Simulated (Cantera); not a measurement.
Cantera run:

```python
import numpy as np
import cantera as ct

gas_names = """
    O3 SO3 O
""".split()
cond_names = """
    Fe2S3O12(s) Fe(a) Fe(c) Fe(d) Fe(L) Fe2O3(s) FeSO4(s)
""".split()


# ... load() reads the species with a 1 bar reference pressure and builds the phases ...
species = {s.name: s for s in load("nasa_gas.yaml", gas_names) + load("nasa_condensed.yaml", cond_names)}
# Each term lists the table entries of one substance; the one whose range holds T is used.
reactions = {
    'Fe2(SO4)3 = O3(g) + 2 Fe + 3 SO3(g)':
        [(-1, ['Fe2S3O12(s)']), (1, ['O3']), (2, ['Fe(a)', 'Fe(c)', 'Fe(d)', 'Fe(L)']), (3, ['SO3'])],
    'Fe2O3 + 2 Fe2(SO4)3 = 3 O(g) + 6 FeSO4':
        [(-1, ['Fe2O3(s)']), (-2, ['Fe2S3O12(s)']), (3, ['O']), (6, ['FeSO4(s)'])],
}


def pick(names, T):
    return next(species[n] for n in names if species[n].thermo.min_temp <= T <= species[n].thermo.max_temp)


results = []
for label, terms in reactions.items():
    print(label)
    print("     T/K   dH/kJ  dS/(J/K)   dG/kJ   log10 K")
    for T in [300, 500, 525, 550, 575, 600, 625, 650, 675, 700, 725]:
        used = [(nu, pick(names, T)) for nu, names in terms]
        dH = sum(nu * s.thermo.h(T) for nu, s in used) / 1e6
        dS = sum(nu * s.thermo.s(T) for nu, s in used) / 1e3
        dG = dH - T * dS / 1e3
        logK = -dG * 1e6 / (ct.gas_constant * T * np.log(10))
        results.append((label, T, dH, dS, dG, logK, [s.name for _, s in used]))
        print(f"{T:8g} {dH:8.1f} {dS:8.1f} {dG:8.1f} {logK:8.2f}")
```

Result:

```
Fe2(SO4)3 = O3(g) + 2 Fe + 3 SO3(g)
     T/K   dH/kJ  dS/(J/K)   dG/kJ   log10 K
     300   1537.5    756.3   1310.7  -228.20
     500   1530.8    739.3   1161.1  -121.29
     525   1529.7    737.2   1142.6  -113.68
     550   1528.6    735.2   1124.2  -106.77
     575   1527.4    733.1   1105.9  -100.46
     600   1526.3    731.2   1087.6   -94.68
     625   1525.1    729.2   1069.3   -89.37
     650   1523.8    727.3   1051.1   -84.47
     675   1522.6    725.5   1032.9   -79.93
     700   1521.4    723.7   1014.8   -75.73
     725   1520.2    721.9    996.8   -71.81
Fe2O3 + 2 Fe2(SO4)3 = 3 O(g) + 6 FeSO4
     T/K   dH/kJ  dS/(J/K)   dG/kJ   log10 K
     300   1165.7    506.6   1013.8  -176.51
     500   1171.9    522.4    910.7   -95.13
     525   1172.6    523.8    897.6   -89.30
     550   1173.2    525.0    884.5   -84.00
     575   1173.8    526.1    871.3   -79.15
     600   1174.4    527.1    858.2   -74.71
     625   1175.0    528.0    845.0   -70.62
     650   1175.5    528.9    831.8   -66.84
     675   1176.0    529.6    818.5   -63.34
     700   1176.5    530.3    805.3   -60.09
     725   1176.9    530.8    792.0   -57.06
```

Standard-state values (1 bar) from the NASA 1993 polynomials, evaluated with Cantera. Condensed species are held in their standard states even where they would react or evaporate.
